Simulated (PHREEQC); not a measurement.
Part of a PHREEQC output (ion-association model, phreeqc.dat) (species under 1e-09 mol/kgw left out):

```
Initial solution 1.

-----------------------------Solution composition------------------------------

	Elements           Molality       Moles

	K                 1.900e-02   1.900e-02
	N(-3)             1.900e-01   1.900e-01
	P                 1.900e-02   1.900e-02

----------------------------Description of solution----------------------------

                                       pH  =  10.441      Charge balance
                                       pe  =   4.000
    Specific Conductance (µS/cm,  20°C)  = 3541
                        Density (g/cm³)  =   0.99926
                               Volume (L)  =   1.00658
                        Activity of water  =   0.996
                 Ionic strength (mol/kgw)  =   5.851e-02
                       Mass of water (kg)  =   1.000e+00
                 Total alkalinity (eq/kg)  =   1.900e-01
                       Temperature (°C)  =  20.00
                  Electrical balance (eq)  =  -1.773e-15
 Percent error, 100*(Cat-|An|)/(Cat+|An|)  =  -0.00
                               Iterations  =  10
                                  Total H  = 1.116209e+02
                                  Total O  = 5.558245e+01

----------------------------Distribution of species----------------------------

                                               Log       Log       Log    mole V
   Species          Molality    Activity  Molality  Activity     Gamma  cm³/mol

   OH-             2.349e-04   1.884e-04    -3.629    -3.725    -0.096     -4.08
   H2O             5.551e+01   9.961e-01     1.744    -0.002     0.000     18.05
K             1.900e-02
   K+              1.871e-02   1.504e-02    -1.728    -1.823    -0.095      9.01
   KHPO4-          2.882e-04   2.366e-04    -3.540    -3.626    -0.086     38.74
N(-3)         1.900e-01
   NH3             1.701e-01   1.725e-01    -0.769    -0.763     0.006     24.19
   NH4+            1.985e-02   1.569e-02    -1.702    -1.804    -0.102     17.95
P             1.900e-02
   HPO4-2          1.808e-02   8.069e-03    -1.743    -2.093    -0.350      7.61
   PO4-3           6.223e-04   9.078e-05    -3.206    -4.042    -0.836    -21.16
   KHPO4-          2.882e-04   2.366e-04    -3.540    -3.626    -0.086     38.74
   H2PO4-          5.896e-06   4.840e-06    -5.229    -5.315    -0.086     33.57

------------------------------Saturation indices-------------------------------

  Phase               SI** log IAP   log K(293 K,   1 atm)

  H2(g)           -28.92    -32.01   -3.09  H2
  H2O(g)           -1.64     -0.00    1.63  H2O
  NH3(g)           -2.67     -0.76    1.90  NH3
  O2(g)           -27.15    -30.00   -2.85  O2

**For a gas, SI = log10(fugacity). Fugacity = pressure * phi / 1 atm.
  For ideal gases, phi = 1.
```

Q: What share of the N does its main species hold, and what mean charge does dissolved N carry?

A: NH3 holds 90 % of the N; over all its species the charge per N is 0.10.

This is a speciation only: nothing precipitates in the calculation. Rows of some solids may be left out of the saturation table. The pe isn't typed and stays at its default of 4, so the indices of metals, sulfur and redox gases mean little.
